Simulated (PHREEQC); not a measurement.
Model water analysis in mmol/kgw, 10 °C, pH 8.62:

```json
[
 {"constituent": "Na", "mmol/kgw": "133"},
 {"constituent": "K", "mmol/kgw": "6.02"},
 {"constituent": "Ca", "mmol/kgw": "6.05"},
 {"constituent": "Mg", "mmol/kgw": "38.6"},
 {"constituent": "Cl", "mmol/kgw": "219"},
 {"constituent": "S(6)", "mmol/kgw": "7.9"},
 {"constituent": "Alkalinity (meq/kgw)", "mmol/kgw": "0.0462"},
 {"constituent": "Si", "mmol/kgw": "0.127"},
 {"constituent": "Ba", "mmol/kgw": "0.02"}
]
```

Cl is adjusted to close the charge balance.
Valence states are taken as typed.

All values are PHREEQC results (Pitzer model, pitzer.dat), not measurements.

This is a speciation only: nothing precipitates in the calculation.

### Question
What activity of water does the model give?

### Answer
activity of water 0.994.

### Question
In which forms is C present?

### Answer
HCO3- 87 %, MgCO3 6.8 %, CO3-2 5.3 % of the C.

Examples of supersaturated solids here: Barite. Others may be too. Constants without temperature data keep their 25 °C values here.
